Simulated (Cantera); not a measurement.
# Reactions in the system Cl-Cs-H-O

Source: NASA polynomial tables (part measured, part estimated), evaluated in Cantera. Values are per mole of reaction as written; species without (g) are pure solids or liquids, kept so even where they would boil at 1 bar.

2 CsOH + H2(g) + Cl2(g) = 2 CsCl + 2 H2O(g)

| T (K) | ΔH° (kJ) | ΔS° (J/K) | ΔG° (kJ) | log10 K | condensed phases |
|---|---|---|---|---|---|
| 300 | -535.9 | 28.6 | -544.5 | 94.81 | CsOH(s), CsCl(s) |
| 623 | -572.4 | -45.6 | -544.0 | 45.61 | CsOH(l), CsCl(s) |
| 823 | -570.9 | -43.9 | -534.8 | 33.94 | CsOH(l), CsCl(s) |
| 1023 | -540.6 | -11.1 | -529.3 | 27.02 | CsOH(l), CsCl(l) |
| 1223 | -538.8 | -9.4 | -527.2 | 22.52 | CsOH(l), CsCl(l) |
| 1423 | -536.1 | -7.4 | -525.5 | 19.29 | CsOH(l), CsCl(l) |
